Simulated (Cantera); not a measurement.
Input: 1 mol c-C₄F₈, 0.11 mol H₂, held at 0.133 bar.

Equilibrium computed with Cantera from the NASA thermochemical tables; the gas is ideal and each condensed phase is pure. Candidate condensed phases: C, C₆H₆, C₇H₈, C₈H₁₈; 95 gas species. The feed counts by its element totals alone. Gases not in the tables: C₂F₆ and larger saturated fluorocarbons. The numbers say what is thermodynamically allowed, not how fast it happens. All values below are at 2923 K.

Base state: F 0.545, CF₂ 0.353, CF 0.0534, HF 0.0378, CF₃ 0.00563, CF₄ 0.00436, C₃ 0.00101, C 0.000179 (mole fractions); condensed: C(graphite).

**Question.** What changes in the equilibrium state with this change: c-C₄F₈ replaced by CCl₄?

**Answer.** 
| species | before | after |
|---|---|---|
| Cl | 0 | 0.942 |
| HCl | 0 | 0.0502 |
| H | 4.29e-5 | 0.00420 |
| F | 0.545 | 0 |
| CF₂ | 0.353 | 0 |
| CF | 0.0534 | 0 |
| HF | 0.0378 | 0 |
| CF₃ | 0.00563 | 0 |
| CF₄ | 0.00436 | 0 |
| Cl₂ | 0 | 0.00170 |
| C₂F₂ | 0.000158 | 0 |
| C(graphite), mol | 1.56 | 0.985 |
The tables' values for CCl are old estimates; treat these amounts as uncertain.
